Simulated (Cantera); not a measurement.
Feed: 1 mol Ti(NMe2)4, 22 mol N2, 1.5 mol H2, equilibrated at 1.80 mbar.

Cantera equilibrium calculation (NASA polynomials, part measured and part estimated; ideal gas, pure solids and liquids). Candidate condensed phases: C, C6H6, C7H8, C8H18, Ti, TiC, TiN; 93 gas species. The feed counts by its element totals alone. TiC: taken at fixed stoichiometry. The numbers say what is thermodynamically allowed, not how fast it happens.

Problem. At 1473 K, list the 4 most abundant gas species with their mole fractions, and the condensed phases.

Solution. N2 0.640, H2 0.360, HCN 0.000418, H 0.000179. Condensed: C(graphite) + TiC(s).
